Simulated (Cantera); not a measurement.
A closed system holds: 1 mol C, 0.52 mol H₂O, 18 mol N₂, at 1900 °C and 1 atm.

Equilibrium computed with Cantera from the NASA thermochemical tables; the gas is ideal and each condensed phase is pure. Candidate condensed phases: C, C₆H₆, C₇H₈, C₈H₁₈, H₂O; 136 gas species. Rates play no part.

Base state: N₂ 0.943, CO 0.0273, H₂ 0.0246, HCN 0.00420, H 0.000752, HNC 0.000319, C₂H₂ (acetylene) 5.43e-5 (mole fractions); condensed: C(graphite).

Q: What changes in the equilibrium state with this change: temperature from 1900 °C to 1200 °C?

A: 
```tsv
species	before	after
N₂	0.943	0.945
CO	0.0273	0.0273
H₂	0.0246	0.0272
HCN	0.00420	0.000140
H	0.000752	2.08e-6
C₂H₂ (acetylene)	5.43e-5	1.78e-7
HNC	0.000319	2.16e-6
C(graphite), mol	0.391	0.477
```

Q: What changes in the equilibrium state with this change: C replaced by acetone?

A: 
```tsv
species	before	after
N₂	0.943	0.776
H₂	0.0246	0.146
CO	0.0273	0.0659
C₂H₂ (acetylene)	5.43e-5	0.000323
H	0.000752	0.00183
HCN	0.00420	0.00929
HNC	0.000319	0.000705
C(graphite), mol	0.391	1.23
```
The feed counts by its element totals alone.
